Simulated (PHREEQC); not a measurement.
PHREEQC input (ion-association model, phreeqc.dat):

```
SOLUTION 1
  temp 40
  units mmol/kgw
  pH 7 charge
  Cl 10.8
  Ca 5.4
END
```

Output (species under 1e-12 mol/kgw left out):

```
Initial solution 1.

-----------------------------Solution composition------------------------------

	Elements           Molality       Moles

	Ca                5.400e-03   5.400e-03
	Cl                1.080e-02   1.080e-02

----------------------------Description of solution----------------------------

                                       pH  =   6.758      Charge balance
                                       pe  =   4.000
    Specific Conductance (µS/cm,  40°C)  = 1759
                        Density (g/cm³)  =   0.99270
                               Volume (L)  =   1.00795
                        Activity of water  =   1.000
                 Ionic strength (mol/kgw)  =   1.620e-02
                       Mass of water (kg)  =   1.000e+00
                 Total alkalinity (eq/kg)  =  -6.729e-18
                       Temperature (°C)  =  40.00
                  Electrical balance (eq)  =  -1.001e-11
 Percent error, 100*(Cat-|An|)/(Cat+|An|)  =  -0.00
                               Iterations  =   3
                                  Total H  = 1.110124e+02
                                  Total O  = 5.550622e+01

----------------------------Distribution of species----------------------------

                                               Log       Log       Log    mole V
   Species          Molality    Activity  Molality  Activity     Gamma  cm³/mol

   H+              1.952e-07   1.746e-07    -6.710    -6.758    -0.048      0.00
   OH-             1.916e-07   1.676e-07    -6.717    -6.776    -0.058     -3.67
   H2O             5.551e+01   9.997e-01     1.744    -0.000     0.000     18.16
Ca            5.400e-03
   Ca+2            5.400e-03   3.271e-03    -2.268    -2.485    -0.218    -17.78
   CaOH+           3.541e-09   3.108e-09    -8.451    -8.508    -0.057     (0)
Cl            1.080e-02
   Cl-             1.080e-02   9.459e-03    -1.967    -2.024    -0.058     18.39

------------------------------Saturation indices-------------------------------

  Phase               SI** log IAP   log K(313 K,   1 atm)

  H2(g)           -21.60    -24.73   -3.13  H2
  H2O(g)           -1.14     -0.00    1.14  H2O
  O2(g)           -35.33    -38.32   -2.98  O2

**For a gas, SI = log10(fugacity). Fugacity = pressure * phi / 1 atm.
  For ideal gases, phi = 1.
```

No solid was allowed to form. Away from 25 °C the constants follow the database's enthalpies or fits; those with neither stay at their 25 °C values. Rows of some solids may be left out of the saturation table. The pe isn't typed and stays at its default of 4, so the indices of metals, sulfur and redox gases mean little. Solids whose constants lack an enthalpy keep their 25 °C log K in the table.
